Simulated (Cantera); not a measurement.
Input: 1 mol SiC, a varied amount of O2, 2.8 mol N2, held at 0.160 Pa.

Method: chemical equilibrium by Gibbs-energy minimisation in Cantera with the NASA 1993 tables (ideal gas, pure condensed phases). Candidate condensed phases: C, Si, SiC, SiO2, Si2N2O, Si3N4; 34 gas species. N2 is the only nitrogen source here; it is nearly inert below about 1500 K, so the nitride shown seldom forms there in practice. Mutual solubility and eutectic melting of coexisting phases are not modelled. The tables hold silica as quartz up to 1696 K and as liquid above; real silica turns to tridymite and cristobalite and melts near 1996 K. Equilibrium is a limit: real reactors are often held back by kinetics, nucleation or transport.

Stable condensed phases, one row left out:

```
T in °C \ n(O2) in mol
         0.012  0.02 0.034 0.056 0.094  0.16  0.26  0.43  0.72   1.2     2
   1950      A     A     A     A     A     A     A     B     B     B     B
   1850      A     A     A     A     A     A     A     B     B     B     B
   1750      A     A     A     A     A     A     A     A     B     B     B
   1650      A     A     A     A     A     A     A     A     B     B     B
   1450      C     D     D     D     D     D     D     D     D     E     E
   1350      D     D     D     D     D     D     D     D     D     E     E
   1250      D     D     D     D     D     D     D     D     D     E     E
   1150      D     D     D     D     D     D     D     D     D     E     E
   1050      D     D     D     D     F     F     F     F     F     E     E
    950      F     F     F     F     F     F     F     F     F     G     E
    850      F     F     H     H     H     H     H     I     I     G     E
    750      H     H     H     H     H     H     I     I     I     G     E
    650      J     J     J     J     J     J     I     I     I     G     E
```

A: C; B: gas only; C: C + SiC; D: SiC; E: SiO2; F: SiC + Si2N2O; G: SiO2 + Si2N2O; H: C + SiC + Si2N2O; I: C + Si2N2O; J: C + Si2N2O + Si3N4.

Question: Give the row for 1550 °C.

Answer: 0.012: C + SiC; 0.02: C + SiC; 0.034: C + SiC; 0.056: C + SiC; 0.094: C + SiC; 0.16: SiC; 0.26: SiC; 0.43: SiC; 0.72: gas only; 1.2: gas only; 2: gas only.
